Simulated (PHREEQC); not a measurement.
PHREEQC input (ion-association model, phreeqc.dat):

```
SOLUTION 1
  temp 75
  units mol/kgw
  pH 7 charge
  Na 0.17898
  Si 0.00019
  C(4) 0.086
END
```

Output (species under 1e-12 mol/kgw left out):

```
Initial solution 1.

-----------------------------Solution composition------------------------------

	Elements           Molality       Moles

	C(4)              8.600e-02   8.600e-02
	Na                1.790e-01   1.790e-01
	Si                1.900e-04   1.900e-04

----------------------------Description of solution----------------------------

                                       pH  =  10.508      Charge balance
                                       pe  =   4.000
    Specific Conductance (µS/cm,  75°C)  = 19535
                        Density (g/cm³)  =   0.98403
                               Volume (L)  =   1.02584
                        Activity of water  =   0.997
                 Ionic strength (mol/kgw)  =   1.199e-01
                       Mass of water (kg)  =   1.000e+00
                 Total alkalinity (eq/kg)  =   1.790e-01
                       Total CO2 (mol/kg)  =   8.600e-02
                       Temperature (°C)  =  75.00
                  Electrical balance (eq)  =  -7.373e-11
 Percent error, 100*(Cat-|An|)/(Cat+|An|)  =  -0.00
                               Iterations  =   8
                                  Total H  = 1.110244e+02
                                  Total O  = 5.577405e+01

----------------------------Distribution of species----------------------------

                                               Log       Log       Log    mole V
   Species          Molality    Activity  Molality  Activity     Gamma  cm³/mol

   OH-             9.077e-03   6.595e-03    -2.042    -2.181    -0.139     -3.82
   H+              3.863e-11   3.102e-11   -10.413   -10.508    -0.095      0.00
   H2O             5.551e+01   9.966e-01     1.744    -0.001     0.000     18.48
C(4)          8.600e-02
   NaCO3-          7.137e-02   5.354e-02    -1.146    -1.271    -0.125      0.47
   CO3-2           1.234e-02   4.090e-03    -1.909    -2.388    -0.480     -6.57
   HCO3-           2.230e-03   1.692e-03    -2.652    -2.771    -0.120     26.29
   NaHCO3          5.892e-05   6.057e-05    -4.230    -4.218     0.012      1.80
   CO2             1.075e-07   1.106e-07    -6.968    -6.956     0.012     37.08
Na            1.790e-01
   Na+             1.075e-01   8.110e-02    -0.968    -1.091    -0.123      0.40
   NaCO3-          7.137e-02   5.354e-02    -1.146    -1.271    -0.125      0.47
   NaHCO3          5.892e-05   6.057e-05    -4.230    -4.218     0.012      1.80
Si            1.900e-04
   H3SiO4-         1.733e-04   1.275e-04    -3.761    -3.895    -0.133     28.02
   H2SiO4-2        9.535e-06   3.161e-06    -5.021    -5.500    -0.480     (0)
   H4SiO4          7.194e-06   7.395e-06    -5.143    -5.131     0.012     49.53

------------------------------Saturation indices-------------------------------

  Phase               SI** log IAP   log K(348 K,   1 atm)

  Chalcedony       -2.07     -5.13   -3.05  SiO2
  CO2(g)           -5.08     -6.96   -1.87  CO2
  H2(g)           -29.22    -32.35   -3.13  H2
  H2O(g)           -0.42     -0.00    0.42  H2O
  O2(g)           -10.76    -13.86   -3.10  O2
  Quartz           -1.78     -5.13   -3.35  SiO2
  SiO2(a)          -2.77     -5.13   -2.36  SiO2

**For a gas, SI = log10(fugacity). Fugacity = pressure * phi / 1 atm.
  For ideal gases, phi = 1.
```

No solid was allowed to form. At this temperature some constants are extrapolated from 25 °C, and those without enthalpy data are left unchanged. Rows of some solids may be left out of the saturation table. The pe isn't typed and stays at its default of 4, so the indices of metals, sulfur and redox gases mean little. Solids whose constants lack an enthalpy keep their 25 °C log K in the table.
